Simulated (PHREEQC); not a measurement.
A solution holds 3.9 mol LiBr, 0.0021 mol Na2B4O7 and 0.0012 mol H4SiO4 per kg of water, at 25 °C. Closed to the air; pH follows from the charge balance.

Computed with PHREEQC (Pitzer model, pitzer.dat).

```json
[
 {"quantity": "pH", "before": "8.33", "after": "5.29"},
 {"quantity": "B(OH)3 (mol/kgw)", "before": "0.00471", "after": "0.00421"},
 {"quantity": "B(OH)4- (mol/kgw)", "before": "0.00365", "after": "7.29e-6"},
 {"quantity": "H4SiO4 (mol/kgw)", "before": "0.000684", "after": "0.00119"},
 {"quantity": "H3SiO4- (mol/kgw)", "before": "0.000515", "after": "5.61e-6"},
 {"quantity": "B3O3(OH)4- (mol/kgw)", "before": "8.04e-6", "after": "3.02e-8"},
 {"quantity": "SI of SiO2(a) (SiO2)", "before": "+0.17", "after": "+0.98"},
 {"quantity": "SI of Boric_acid,s (B(OH)3)", "before": "-2.30", "after": "-2.35"}
]
```

Problem. What was changed between the two runs?
A. temperature from 25 to 20 °C
B. LiBr replaced by CaBr2 at the same molality
C. Na2B4O7 from 0.0021 to 0.00105 mol/kgw

Solution. B, LiBr replaced by CaBr2 at the same molality

Precipitation was switched off in this run. Some of these states are supersaturated (in SiO2(a), for instance). In brines, pH and single-ion activities rest on the MacInnes convention.
